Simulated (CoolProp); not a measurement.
A single-stage vapour-compression cycle with the fluid: evaporating at 289.15 K (dew point), condensing at 316.15 K (bubble point), superheat 0 K, subcooling 0 K, compressor efficiency 0.85, no pressure losses. The same conditions are run with several fluids, on thermodynamics alone (safety and materials aside).

Values from CoolProp's reference Helmholtz-energy equation of state of each fluid (R123: Younglove 1994; R125: Lemmon 2005; R141b: Lemmon 2006; CF3OCH3 (HFE-143m): Akasaka 2012; R1123: Akasaka 2020; R1132(E): Akasaka 2024).

```json
[
 {"fluid": "R123", "cooling COP": "___", "pressure ratio": "2.64", "discharge temperature (K)": "318.3", "refrigerating effect (kJ/kg)": "147", "volumetric capacity (kJ/m³)": "625"},
 {"fluid": "R125", "cooling COP": "6.57", "pressure ratio": "2.00", "discharge temperature (K)": "320.0", "refrigerating effect (kJ/kg)": "80.8", "volumetric capacity (kJ/m³)": "5580"},
 {"fluid": "R141b", "cooling COP": "8.38", "pressure ratio": "2.64", "discharge temperature (K)": "322.5", "refrigerating effect (kJ/kg)": "199", "volumetric capacity (kJ/m³)": "552"},
 {"fluid": "CF3OCH3 (HFE-143m)", "cooling COP": "7.71", "pressure ratio": "2.15", "discharge temperature (K)": "___", "refrigerating effect (kJ/kg)": "145", "volumetric capacity (kJ/m³)": "3040"},
 {"fluid": "R1123", "cooling COP": "6.32", "pressure ratio": "1.92", "discharge temperature (K)": "326.0", "refrigerating effect (kJ/kg)": "104", "volumetric capacity (kJ/m³)": "8080"},
 {"fluid": "R1132(E)", "cooling COP": "7.20", "pressure ratio": "1.97", "discharge temperature (K)": "___", "refrigerating effect (kJ/kg)": "176", "volumetric capacity (kJ/m³)": "7620"}
]
```

Problem. Complete the blanks.

Solution. 
- R123, cooling COP: 8.25
- CF3OCH3 (HFE-143m), discharge temperature (K): 318.7
- R1132(E), discharge temperature (K): 329.0
